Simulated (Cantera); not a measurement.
What does this Cantera script print?

```python
import numpy as np
import cantera as ct

gas_names = [...]  # 93 gases of nasa_gas.yaml made of C, H, N, Ti
cond_names = """
    C(gr) C6H6(L) C7H8(L) C8H18(L),n-octa Ti(a) Ti(b) Ti(L) TiC(s) TiC(L) TiN(s) TiN(L)
""".split()


# ... load() reads the species with a 1 bar reference pressure and builds the phases ...
atoms = {
    'Ti(NMe2)4': {'Ti': 1, 'C': 8, 'H': 24, 'N': 4},
    'C3H8': {'C': 3, 'H': 8},
    'H2': {'H': 2},
}
top_T = {'C(gr)': 4500}  # K; cautious upper limits of use, not melting points


# ... equilibrate(T, P, feed) seeds the gas with the atoms and calls Mixture.equilibrate('TP', solver="vcs", rtol=1e-11, max_steps=5000) ...
results = []
feed = {'Ti(NMe2)4': 1, 'C3H8': 0.76, 'H2': 200}  # mol
P = 10000  # Pa
for T in [1048, 1148, 1248, 1348, 1448, 1548, 1648, 1748, 1848, 1948]:
    mix = equilibrate(T, P, feed)
    results.append((T, P, feed, dict(zip(mix.species_names, mix.species_moles))))
    x = sorted(zip(gas.X, gas.species_names), reverse=True)
    print(f"T = {T:g} K  P = {P:g} Pa  gas = {mix.phase_moles(0):.4g} mol")
    print("   x: " + "  ".join(f"{s} {v:.3e}" for v, s in x if v > 1e-06))
    print("   condensed (mol): " + ("  ".join(f"{mix.phase(i).name} {mix.phase_moles(i):.4g}"
          for i in range(1, mix.n_phases) if mix.phase_moles(i) > 1e-12) or "none"))
```

It prints:

```
T = 1048 K  P = 10000 Pa  gas = 215.3 mol
   x: H2 9.873e-01  N2 6.964e-03  CH4 5.691e-03  NH3 3.515e-06
   condensed (mol): C(gr) 9.054  TiN(s) 1
T = 1148 K  P = 10000 Pa  gas = 216 mol
   x: H2 9.907e-01  N2 6.941e-03  CH4 2.335e-03  HCN 3.383e-06  NH3 2.024e-06
   condensed (mol): C(gr) 9.775  TiN(s) 1
T = 1248 K  P = 10000 Pa  gas = 216.3 mol
   x: H2 9.920e-01  N2 6.929e-03  CH4 1.097e-03  HCN 1.030e-05  H 1.471e-06  NH3 1.267e-06
   condensed (mol): C(gr) 10.04  TiN(s) 1
T = 1348 K  P = 10000 Pa  gas = 216.4 mol
   x: H2 9.925e-01  N2 6.917e-03  CH4 5.747e-04  HCN 2.653e-05  H 7.289e-06  C2H2,acetylene 1.194e-06
   condensed (mol): C(gr) 10.15  TiN(s) 1
T = 1448 K  P = 10000 Pa  gas = 217 mol
   x: H2 9.904e-01  N2 9.182e-03  CH4 3.273e-04  HCN 6.894e-05  H 2.901e-05  C2H2,acetylene 4.707e-06
   condensed (mol): C(gr) 9.192  TiC(s) 1
T = 1548 K  P = 10000 Pa  gas = 217 mol
   x: H2 9.904e-01  N2 9.145e-03  CH4 2.012e-04  HCN 1.397e-04  H 9.691e-05  C2H2,acetylene 1.554e-05  HNC 2.741e-06
   condensed (mol): C(gr) 9.198  TiC(s) 1
T = 1648 K  P = 10000 Pa  gas = 217 mol
   x: H2 9.902e-01  N2 9.082e-03  H 2.802e-04  HCN 2.590e-04  CH4 1.313e-04  C2H2,acetylene 4.429e-05  HNC 6.765e-06
   condensed (mol): C(gr) 9.174  TiC(s) 1
T = 1748 K  P = 10000 Pa  gas = 217.1 mol
   x: H2 9.896e-01  N2 8.982e-03  H 7.188e-04  HCN 4.458e-04  C2H2,acetylene 1.117e-04  CH4 9.007e-05  HNC 1.500e-05  CH3 1.328e-06
   condensed (mol): C(gr) 9.111  TiC(s) 1
T = 1848 K  P = 10000 Pa  gas = 217.2 mol
   x: H2 9.884e-01  N2 8.832e-03  H 1.667e-03  HCN 7.205e-04  C2H2,acetylene 2.545e-04  CH4 6.436e-05  HNC 3.037e-05  CH3 2.187e-06
   condensed (mol): C(gr) 8.992  TiC(s) 1
T = 1948 K  P = 10000 Pa  gas = 217.4 mol
   x: H2 9.861e-01  N2 8.620e-03  H 3.548e-03  HCN 1.102e-03  C2H2,acetylene 5.315e-04  HNC 5.682e-05  CH4 4.758e-05  CH3 3.412e-06
   condensed (mol): C(gr) 8.786  TiC(s) 1
```

Equilibrium computed with Cantera from the NASA thermochemical tables; the gas is ideal and each condensed phase is pure. The feed counts by its element totals alone. TiN, TiC: taken at fixed stoichiometry. Condensed phases not in the tables: solid solutions among these carbides, nitrides and lower oxides.
